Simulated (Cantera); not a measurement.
What does this Cantera script print?

```python
import numpy as np
import cantera as ct

gas_names = """
    C CF CF2 CF3 CF4 CH CHF3 CH2 CH2F2 CH3 CH3F CH4 C2 C2F2 C2F4 C2H C2HF C2H2,acetylene C2H2,vinylidene
    C2H3,vinyl C2H4 C2H5 C2H6 C3 C3H3,propargyl C3H4,allene C3H4,propyne C3H4,cyclo- C3H5,allyl
    C3H6,propylene C3H6,cyclo- C3H7,n-propyl C3H7,i-propyl C3H8 C4 C4H2 C4H4,1,3-cyclo- C4H6,butadiene
    C4H6,2-butyne C4H6,cyclo- C4H8,1-butene C4H8,cis2-buten C4H8,tr2-butene C4H8,isobutene C4H8,cyclo-
    C4H9,n-butyl C4H9,i-butyl C4H9,s-butyl C4H9,t-butyl C4H10,isobutane C4H10,n-butane C5 C5H6,1,3cyclo-
    C5H8,cyclo- C5H10,1-pentene C5H10,cyclo- C5H11,pentyl C5H11,t-pentyl C5H12,n-pentane C5H12,i-pentane
    CH3C(CH3)2CH3 C6H2 C6H5,phenyl C6H6 C6H10,cyclo- C6H12,1-hexene C6H12,cyclo- C6H13,n-hexyl
    C7H7,benzyl C7H8 C7H14,1-heptene C7H15,n-heptyl C7H16,n-heptane C8H8,styrene C8H10,ethylbenz
    C8H16,1-octene C8H17,n-octyl C8H18,isooctane C8H18,n-octane C9H19,n-nonyl C10H8,naphthale
    C10H21,n-decyl C12H9,o-bipheny C12H10,bipheny F F2 H HF H2 H2F2 H3F3 H4F4 H5F5 H6F6 H7F7 Si SiC SiC2
    SiC4H12 SiF SiF2 SiF3 SiF4 SiH SiHF3 SiH2 SiH2F2 SiH3 SiH3F SiH4 Si2 Si2C Si3
""".split()
cond_names = """
    C(gr) C6H6(L) C7H8(L) C8H18(L),n-octa Si(cr) Si(L) SiC(b)
""".split()


def load(file, names, dense=False):
    # The tables refer to 1 bar. Condensed volumes are neglected.
    table = {s.name: s for s in ct.Species.list_from_file(file)}
    out = []
    for n in names:
        d = dict(table[n].input_data)
        d["thermo"] = dict(d["thermo"], **{"reference-pressure": 1e5})
        if dense:
            d["equation-of-state"] = {"model": "constant-volume", "density": "1e6 g/cm^3"}
        out.append(ct.Species.from_dict(d))
    return out


gas = ct.Solution(thermo="ideal-gas", species=load("nasa_gas.yaml", gas_names))
cond = {s.name: ct.Solution(thermo="fixed-stoichiometry", species=[s], name=s.name)
        for s in load("nasa_condensed.yaml", cond_names, dense=True)}
atoms = {
    'CH3F': {'C': 1, 'H': 3, 'F': 1},
    'Si': {'Si': 1},
    'H2': {'H': 2},
}
top_T = {'C(gr)': 4500, 'SiC(b)': 3050}  # K; cautious upper limits of use, not melting points


def equilibrate(T, P, feed):
    n = {}
    for name, mol in feed.items():
        for a, k in atoms[name].items():
            n[a] = n.get(a, 0.0) + k * mol
    gas.TPX = T, P, n
    mass = sum(n.values()) * gas.mean_molecular_weight
    gas.equilibrate("TP")
    valid = [c for c in cond.values() if c.min_temp <= T <= top_T.get(c.name, c.max_temp)]
    mix = ct.Mixture([(gas, mass / gas.mean_molecular_weight)] + [(c, 0.0) for c in valid])
    mix.T, mix.P = T, P
    mix.equilibrate("TP", solver="vcs", rtol=1e-11, max_steps=5000)
    return mix


results = []
feed = {'CH3F': 1, 'Si': 0.013, 'H2': 0.5}  # mol
T = 1898.15  # K
P = 10000  # Pa
mix = equilibrate(T, P, feed)
results.append((T, P, feed, dict(zip(mix.species_names, mix.species_moles))))
print(gas.report(threshold=1e-05))
for i in range(1, mix.n_phases):
    print(f"{mix.phase(i).name:16s} {mix.phase_moles(i):12.5e} mol")
```

Result:

```
       temperature   1898.2 K
          pressure   10000 Pa
           density   0.0059567 kg/m^3
  mean mol. weight   9.4009 kg/kmol
   phase of matter   gas

                          1 kg             1 kmol
                     ---------------   ---------------
          enthalpy       -6.5453e+06       -6.1531e+07  J
   internal energy       -8.2241e+06       -7.7313e+07  J
           entropy             24414        2.2951e+05  J/K
    Gibbs function       -5.2887e+07       -4.9718e+08  J
 heat capacity c_p            3629.7             34122  J/K
 heat capacity c_v            2745.2             25808  J/K

                      mass frac. Y      mole frac. X     chem. pot. / RT
                     ---------------   ---------------   ---------------
               CH4        3.6026e-05         2.111e-05           -46.875
    C2H2,acetylene        0.00063762        0.00023021            -27.42
                 H        0.00020744         0.0019346           -11.055
                HF           0.81167            0.3814            -45.03
                H2           0.13107           0.61119            -22.11
              SiF2        0.00019236        2.7365e-05           -87.206
              SiF3         0.0055757        0.00061608           -121.18
              SiF4          0.050296          0.004543           -155.15
             SiHF3        0.00031094        3.3955e-05           -132.24
     [ +104 minor]        5.0008e-06        2.1589e-06

C(gr)             9.98796e-01 mol
Si(L)             0.00000e+00 mol
SiC(b)            0.00000e+00 mol
```

Method: chemical equilibrium by Gibbs-energy minimisation in Cantera with the NASA 1993 tables (ideal gas, pure condensed phases). The tables' values for SiF3, SiF2 are old estimates; treat these amounts as uncertain.
